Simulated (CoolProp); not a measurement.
Saturation properties of CF3OCH3 (HFE-143m).

The numbers come from the reference Helmholtz-energy equation of state, Akasaka 2012 in CoolProp.

```tsv
T (K)	p (bar)	liquid cp (kJ/(kg K))	vapour Z
295.9	5.374	1.466	0.8511
299.4	5.956	1.479	0.8407
302.9	6.584	1.494	0.8298
306.4	7.260	1.509	0.8185
309.9	7.986	1.526	0.8067
313.4	8.766	1.544	0.7943
316.9	9.601	1.564	0.7814
320.3	10.47	1.585	0.7684
323.8	11.42	1.608	0.7544
327.3	12.43	1.635	0.7397
330.8	13.52	1.665	0.7243
334.3	14.67	1.698	0.7082
337.8	15.89	1.737	0.6913
341.3	17.18	1.781	0.6735
344.8	18.56	1.834	0.6547
```

It boils at 249.6 K under 1 atm.
